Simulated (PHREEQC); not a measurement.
Consider water at 25 °C with 0.0022 mol CsOH, 0.11 mol NaAlO2 and 0.28 mol (CH3)4NCl per kg of water. Closed to the air; pH follows from the charge balance.

Model: ion-association model, wateq4f.dat, run in PHREEQC.

Problem. Give the saturation index SI = log(IAP/K) of Boehmite (AlOOH), Gibbsite (Al(OH)3), Halite (NaCl), Al(OH)3(a) (Al(OH)3), before anything precipitates. Which could form?

Solution. Boehmite +1.81; Gibbsite +2.27; Halite -3.42; Al(OH)3(a) -0.42. Supersaturated: Boehmite, Gibbsite. (pH 11.16.)

(CH3)4N+ isn't in the database: it is added as a free cation with an ion size of 4 Å.
